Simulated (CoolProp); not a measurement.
A single-stage vapour-compression cycle with R1123: evaporating at 212.15 K (dew point), condensing at 271.15 K (bubble point), superheat 5 K, subcooling 8 K, compressor efficiency 0.85, no pressure losses. Each further row changes one setting.

Computed with CoolProp (reference Helmholtz-energy equation of state, Akasaka 2020).

```csv
case,cooling COP,pressure ratio,discharge temperature (K),refrigerating effect (kJ/kg),volumetric capacity (kJ/m³)
as stated,2.43,9.97,312.8,160,773
evaporating temperature 217.15 K,(withheld),7.76,(withheld),163,995
condensing temperature 266.15 K,2.74,(withheld),305.9,167,807
subcooling 13 K,2.54,9.97,312.8,167,807
superheat 15 K,(withheld),9.97,323.7,(withheld),768
compressor efficiency 0.75,2.14,9.97,(withheld),160,773
```

### Question
Complete the blanks.

### Answer

- evaporating temperature 217.15 K, cooling COP: 2.79
- evaporating temperature 217.15 K, discharge temperature (K): 308.1
- condensing temperature 266.15 K, pressure ratio: 8.57
- superheat 15 K, cooling COP: 2.42
- superheat 15 K, refrigerating effect (kJ/kg): 168
- compressor efficiency 0.75, discharge temperature (K): 321.9
